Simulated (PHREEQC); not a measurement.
Solution (20 °C): 0.66 mol/kgw HF, 0.0171 mol/kgw (CH3)4NF and 0.001 mol/kgw H3PO4. Closed to the air; pH follows from the charge balance.

Model: ion-association model, phreeqc.dat, run in PHREEQC.

No solid was allowed to form.

Problem. Order these F species by the share of F that they hold, largest first: HF2-, HF, F-.

Solution. HF (87 %), HF2- (11 %), F- (2.5 %)

The pH is 1.50 and the ionic strength 0.0540 mol/kgw. (CH3)4N+ isn't in the database: it is added as a free cation with an ion size of 4 Å.
